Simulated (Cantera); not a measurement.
Ignition delay

Mixture: 6.45 % C2H4, 14.9 % O2, 78.7 % N2, at 5.80 bar, adiabatic and at constant volume. Ignition delay is the time to a rise of 400 K.

Cantera simulation using GRI-Mech 3.0 (53 species, 325 reactions); the numbers are that mechanism's predictions, not measurements. GRI-Mech 3.0 was tuned for natural gas; its chemistry of ethylene as a main component is partial and can be far from experiment.

```
T0 (K)  delay (ms)
------  ----------
1250         0.268
1350        0.0339
1450        0.0113
1550       0.00608
1650       0.00395
1750       0.00281
1850       0.00212
1950       0.00165
2050       0.00132
```

- apparent activation energy between 1850 and 2050 K = 75 kJ/mol
